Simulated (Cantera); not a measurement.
Cantera run:

```python
import numpy as np
import cantera as ct

gas_names = """
    O2 N2
""".split()
cond_names = """
    V(cr) VN(s) VO(s) V2O3(s) V2O4(II) V2O5(L)
""".split()


# ... load() reads the species with a 1 bar reference pressure and builds the phases ...
species = {s.name: s for s in load("nasa_gas.yaml", gas_names) + load("nasa_condensed.yaml", cond_names)}
T = 1150
g = {n: (s.thermo.h(T) - T * s.thermo.s(T)) / (ct.gas_constant * T * np.log(10)) for n, s in species.items()}
valid = cond_names  # the entries whose range holds T


def stable(la, lb):
    # potentials (over RT ln 10) of the two non-metals from log10 p(O2) and log10 p(N2) in bar
    mu = {}
    mu["O"] = (g["O2"] + la) / 2
    mu["N"] = (g["N2"] + lb) / 2
    cost = {}
    for n in valid:
        c = species[n].composition
        cost[n] = (g[n] - sum(c.get(e, 0) * m for e, m in mu.items())) / c["V"]
    return min(cost, key=cost.get)


results = []
for lb in [0, -1.7, -3.4, -5.1, -6.8, -8.5, -10.2, -11.9, -13.6, -15.3, -17]:
    row = [stable(la, lb) for la in [-37, -35.1, -33.1, -31.2, -29.2, -27.3, -25.3, -23.4, -21.4, -19.5, -17.5, -15.6, -13.6, -11.7, -9.7, -7.8, -5.8, -3.9, -1.9, 0]]
    results.append(row)
    print(f"{lb:6.1f}  " + " ".join(f"{valid.index(n):x}" for n in row))
print("key: " + ", ".join(f"{i:x} {n}" for i, n in enumerate(valid)))
```

Result:

```
   0.0  1 1 1 1 1 1 1 1 1 3 3 3 3 3 4 4 4 4 5 5
  -1.7  1 1 1 1 1 1 1 1 3 3 3 3 3 3 4 4 4 4 5 5
  -3.4  1 1 1 1 1 1 1 1 3 3 3 3 3 3 4 4 4 4 5 5
  -5.1  1 1 1 1 1 1 1 3 3 3 3 3 3 3 4 4 4 4 5 5
  -6.8  1 1 1 1 1 1 2 3 3 3 3 3 3 3 4 4 4 4 5 5
  -8.5  1 1 1 1 1 2 2 3 3 3 3 3 3 3 4 4 4 4 5 5
 -10.2  1 1 1 1 2 2 2 3 3 3 3 3 3 3 4 4 4 4 5 5
 -11.9  0 0 0 0 2 2 2 3 3 3 3 3 3 3 4 4 4 4 5 5
 -13.6  0 0 0 0 2 2 2 3 3 3 3 3 3 3 4 4 4 4 5 5
 -15.3  0 0 0 0 2 2 2 3 3 3 3 3 3 3 4 4 4 4 5 5
 -17.0  0 0 0 0 2 2 2 3 3 3 3 3 3 3 4 4 4 4 5 5
key: 0 V(cr), 1 VN(s), 2 VO(s), 3 V2O3(s), 4 V2O4(II), 5 V2O5(L)
```

Cantera with NASA thermochemical tables; ideal gases at 1 bar, condensed phases pure. VN, VO: taken at fixed stoichiometry. Not in the tables: V3O5 to V6O13, V2N.
